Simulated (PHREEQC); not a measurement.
0.22 g of hydrous ferric oxide (600 m²/g; 0.2 weak and 0.005 strong sites per Fe, Dzombak-Morel constants, diffuse double layer) in 1 kg of water with 0.001 mol/kgw of an inert sodium salt and 0.0028 mmol/kgw NaAsO2, 0.38 mmol/kgw H3BO3 and 0.0037 mmol/kgw NaH2PO4, at 25 °C; the pH is set by adding NaOH or the inert anion's acid. The system is closed to oxygen. The system is closed to CO2. Precipitation was switched off in this run.

Base run: PHREEQC, ion-association model, wateq4f.dat. Each further column changes one thing. The table gives As sorbed (%).

```
pH   base  no electrostatic term (-no_edl)  background salt from 0.001 to 0.0001 mol/kgw  oxide from 0.22 to 1.1 g/kgw
---  ----  -------------------------------  --------------------------------------------  ----------------------------
3    97.4                              0.6                                          97.9                          99.4
4    98.7                              6.1                                          98.9                          99.7
4.5  98.9                             17.0                                          98.9                          99.8
5.5  99.0                             66.7                                          99.0                          99.8
6    99.0                             86.0                                          99.0                          99.8
7    99.0                             97.7                                          99.0                          99.8
8    98.9                             98.9                                          98.9                          99.8
8.5  98.7                                ?                                          98.7                          99.7
9.5  96.7                             88.9                                          96.7                          99.3
10   92.0                             55.2                                          92.1                             ?
11   54.9                             13.7                                          55.5                             ?
```

### Question
Fill in the missing entries.

### Answer

- 8.5, no electrostatic term (-no_edl): 98.6
- 10, oxide from 0.22 to 1.1 g/kgw: 98.3
- 11, oxide from 0.22 to 1.1 g/kgw: 85.8

H3PO4, which wateq4f.dat lacks, is added to it with the constant of phreeqc.dat. The oxide is taken as insoluble; below pH 4 it would dissolve.
